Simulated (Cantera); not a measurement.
Feed: 1 mol TiN, 0.1 mol H2O, held at 0.00190 bar.

Method: chemical equilibrium by Gibbs-energy minimisation in Cantera with the NASA 1993 tables (ideal gas, pure condensed phases). Candidate condensed phases: H2O, Ti, TiN, TiO, TiO2, Ti2O3, Ti3O5, Ti4O7; 27 gas species. Mutual solubility and eutectic melting of coexisting phases are not modelled. TiN: taken at fixed stoichiometry. Equilibrium is a limit: real reactors are often held back by kinetics, nucleation or transport.

x: gas mole fraction; n: condensed amount in mol.

```
T (K)   x H2   x N2       x H     x H2O  n TiN(s)  n Ti3O5(s)  n Ti2O3(s)
-----  -----  -----  --------  --------  --------  ----------  ----------
1175   0.769  0.231   2.47e-6   6.61e-5     0.940      0.0200           0
1250   0.769  0.231   9.73e-6   8.20e-5     0.940      0.0200           0
1325   0.769  0.231       ___       ___     0.940      0.0200           0
1400   0.750  0.250       ___       ___     0.933           0      0.0333
1475   0.750  0.250  0.000258  0.000128     0.933           0      0.0333
1550   0.749  0.250  0.000625  0.000140     0.933           0      0.0333
1625   0.749  0.250   0.00140  0.000151     0.933           0      0.0333
1700   0.747  0.250   0.00292  0.000162     0.933           0      0.0333
1775   0.745  0.249   0.00573  0.000172     0.933           0      0.0333
1850   0.741  0.249    0.0106  0.000181     0.933           0      0.0333
```

What belongs in the gaps?


- 1400, x H: 9.66e-5
- 1400, x H2O: 0.000115
- 1325, x H: 3.29e-5
- 1325, x H2O: 9.89e-5
